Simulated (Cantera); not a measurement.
A Cantera script and its output.

```python
import numpy as np
import cantera as ct

gas = ct.Solution("gri30.yaml")
gas.TPX = 1675, 100000, {'C2H4': 1, 'O2': 1.58, 'N2': 9}
reactor = ct.IdealGasConstPressureReactor(gas, energy="on", clone=False)
net = ct.ReactorNet([reactor])
net.rtol, net.atol = 1e-08, 1e-16
show = ['C2H4', 'O2', 'HCN', 'NO2', 'HO2', 'O', 'H2O2']
times = np.geomspace(3e-06, 0.2, 16)

steps = ct.SolutionArray(gas, extra=["t"])
rows = []
print(f"{'t/s':>10s}{'T/K':>9s}{'P/Pa':>11s}" + "".join(f"{s:>11s}" for s in show))
for t in times:
    while net.time < t:
        t_next = net.step()
        steps.append(gas.state, t=t_next)
    rows.append([np.interp(t, steps.t, y) for y in (steps.T, steps.P, *steps(*show).X.T)])
    print(f"{t:10.3e}{rows[-1][0]:9.1f}{rows[-1][1]:11.4g}" + "".join(f"{x:11.3e}" for x in rows[-1][2:]))
rate = np.gradient(steps.T, steps.t)
print("integrator steps:", len(steps.t))
if steps.T.max() > steps.T[0] + 200:
    print(f"time of steepest temperature rise: {steps.t[rate.argmax()]:.4e} s")
gas.TPX = 1675, 100000, {'C2H4': 1, 'O2': 1.58, 'N2': 9}
gas.equilibrate("HP")
print(f"equilibrium (HP): T = {gas.T:.1f} K  " + "  ".join(f"{s} {gas[s].X[0]:.3e}" for s in show))
```

Result:

```
       t/s      T/K       P/Pa       C2H4         O2        HCN        NO2        HO2          O       H2O2
 3.000e-06   1674.8      1e+05  8.631e-02  1.364e-01  3.108e-15  1.127e-19  7.006e-07  1.151e-07  1.616e-11
 6.291e-06   1674.7      1e+05  8.623e-02  1.364e-01  5.793e-14  4.150e-17  1.154e-05  1.465e-06  5.164e-09
 1.319e-05   1688.9      1e+05  7.796e-02  1.294e-01  3.832e-09  1.133e-11  1.038e-03  2.279e-04  4.217e-05
 2.766e-05   2649.9      1e+05  1.332e-05  4.096e-03  1.904e-04  2.229e-09  1.424e-06  5.564e-04  8.967e-08
 5.801e-05   2734.6      1e+05  9.300e-09  7.860e-05  2.247e-04  7.517e-09  4.906e-08  2.174e-04  6.008e-09
 1.216e-04   2731.1      1e+05  1.583e-12  7.848e-05  6.308e-05  1.079e-08  4.920e-08  2.252e-04  5.987e-09
 2.551e-04   2721.1      1e+05  3.200e-18  9.495e-05  3.143e-06  1.194e-08  5.732e-08  2.728e-04  6.649e-09
 5.349e-04   2707.2      1e+05  4.712e-19  1.220e-04  9.176e-08  1.218e-08  6.954e-08  3.496e-04  7.586e-09
 1.122e-03   2696.3      1e+05  3.179e-19  1.444e-04  6.929e-08  1.286e-08  7.877e-08  4.138e-04  8.248e-09
 2.352e-03   2692.9      1e+05  2.882e-19  1.503e-04  6.914e-08  1.413e-08  8.096e-08  4.310e-04  8.397e-09
 4.932e-03   2692.4      1e+05  2.883e-19  1.500e-04  7.317e-08  1.517e-08  8.075e-08  4.305e-04  8.379e-09
 1.034e-02   2692.3      1e+05  2.887e-19  1.498e-04  7.432e-08  1.546e-08  8.067e-08  4.302e-04  8.372e-09
 2.169e-02   2692.3      1e+05  2.887e-19  1.498e-04  7.436e-08  1.547e-08  8.066e-08  4.302e-04  8.372e-09
 4.548e-02   2692.3      1e+05  2.887e-19  1.498e-04  7.436e-08  1.547e-08  8.066e-08  4.302e-04  8.372e-09
 9.538e-02   2692.3      1e+05  2.887e-19  1.498e-04  7.436e-08  1.547e-08  8.066e-08  4.302e-04  8.372e-09
 2.000e-01   2692.3      1e+05  2.887e-19  1.498e-04  7.436e-08  1.547e-08  8.066e-08  4.302e-04  8.372e-09
integrator steps: 1453
time of steepest temperature rise: 2.1727e-05 s
equilibrium (HP): T = 2692.3 K  C2H4 3.061e-19  O2 1.498e-04  HCN 7.436e-08  NO2 1.547e-08  HO2 8.066e-08  O 4.302e-04  H2O2 8.372e-09
```

Computed with Cantera and GRI-Mech 3.0 (53 species, 325 reactions). GRI-Mech 3.0 was tuned for natural gas; its chemistry of ethylene as a main component is partial and can be far from experiment.
